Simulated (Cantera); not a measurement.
Input: 1 mol FeS, a varied amount of O₂, 0.34 mol H₂O, equilibrated at 0.0100 bar.

These are equilibrium values from Cantera (NASA tables, ideal gas, pure condensed phases), not measurements of a reactor. Candidate condensed phases: Fe, FeO, Fe(OH)₂, Fe(OH)₃, FeS, FeSO₄, FeS₂, Fe₂O₃, Fe₂(SO₄)₃, Fe₃O₄, H₂O, H₂SO₄, S; 22 gas species. FeS: taken at fixed stoichiometry. Equilibrium is a limit: real reactors are often held back by kinetics, nucleation or transport.

Stable condensed phases, one row left out:

```
T in K \ n(O₂) in mol
         0.44  1.2  1.9  2.7  3.4  4.2    5  5.7  6.5
    975     A    A    B    B    B    B    B    B    B
    950     A    A    B    B    B    B    B    B    B
    925     A    A    B    B    B    B    B    B    B
    900     A    A    B    B    B    B    B    B    B
    875     A    A    B    B    B    B    B    B    B
    825     A    A    B    C    B    B    B    B    B
    800     A    D    C    C    C    C    C    C    C
    775     D    D    C    C    C    C    C    C    C
    750     D    D    C    C    C    C    C    C    C
    725     D    D    C    C    C    C    C    C    C
    700     D    D    E    C    C    C    C    C    C
    675     D    D    E    C    C    C    C    C    C
```

A: FeS + Fe₃O₄; B: Fe₂O₃; C: Fe₂O₃ + Fe₂(SO₄)₃; D: FeS₂ + Fe₃O₄; E: FeSO₄ + Fe₂O₃.

Task: Give the row for 850 K.

Result: 0.44: FeS + Fe₃O₄; 1.2: FeS + Fe₃O₄; 1.9: Fe₂O₃; 2.7: Fe₂O₃; 3.4: Fe₂O₃; 4.2: Fe₂O₃; 5: Fe₂O₃; 5.7: Fe₂O₃; 6.5: Fe₂O₃.
